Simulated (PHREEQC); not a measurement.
0.067 g of hydrous ferric oxide (600 m²/g; 0.2 weak and 0.005 strong sites per Fe, Dzombak-Morel constants, diffuse double layer) in 1 kg of water with 0.001 mol/kgw of an inert sodium salt and 0.0049 mmol/kgw CuSO4, at 25 °C; the pH is set by adding NaOH or the inert anion's acid. Oxygen alone is held at its pressure in air (log pO2 = -0.68). The system is closed to CO2. No solid was allowed to form.

Base run: PHREEQC, ion-association model, wateq4f.dat. Each further column changes one thing. The table gives Cu sorbed (%).

```
pH    base  no electrostatic term (-no_edl)  background salt from 0.001 to 0.0001 mol/kgw  oxide from 0.067 to 0.34 g/kgw  0.00013 mol/kgw BaCl2 added
----  ----  -------------------------------  --------------------------------------------  ------------------------------  ---------------------------
4      0.6                              1.5                                           0.5                             2.7                          0.6
5     22.6                             48.9                                           ___                            59.4                         23.1
5.5   61.3                              ___                                          59.4                            91.8                         61.6
6.5   98.5                             99.8                                          98.5                            99.9                         98.5
7     99.6                             99.9                                          99.6                           100.0                         99.6
8     99.7                             99.8                                          99.7                           100.0                         99.4
9     99.7                             96.8                                          99.7                           100.0                         99.0
9.5   99.7                             83.3                                          99.7                           100.0                         98.1
10.5  99.6                             11.2                                          99.6                           100.0                         71.9
11    99.4                              1.4                                          99.5                           100.0                         26.9
12    95.8                              ___                                          96.0                            99.6                          0.5
```

Problem. Some entries are withheld; supply them.

Solution. 
- 5, background salt from 0.001 to 0.0001 mol/kgw: 20.2
- 5.5, no electrostatic term (-no_edl): 86.8
- 12, no electrostatic term (-no_edl): 0.0

The database's constant for dissolved Cu(OH)2 is higher than later reviews accept. In at least one series the solution becomes supersaturated in solids that the run did not let form, among them Tenorite.
